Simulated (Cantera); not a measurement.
An adiabatic, constant-pressure homogeneous reactor starts with 7.69 % C2H4, 23.1 % O2, 69.2 % N2, equivalence ratio 1.0, at 1175 K and 0.987 atm.

Model: GRI-Mech 3.0 (53 species, 325 reactions), integrated in Cantera. GRI-Mech 3.0 was tuned for natural gas; its chemistry of ethylene as a main component is partial and can be far from experiment.

One state of this run: T (K) = 2790; x C2H4 = <1e-12; x O2 = 0.0279; x NO2 = 2.96e-6; x HCN = 1.71e-9; x C2H6 = <1e-12; x C2H = <1e-12. x: mole fraction; the columns are a selection and need not sum to one.

### Question
Which value of t (s) does it belong to?
A. 0.000262
B. 0.451
C. 3.00e-6
D. 0.00116

### Answer
B, 0.451
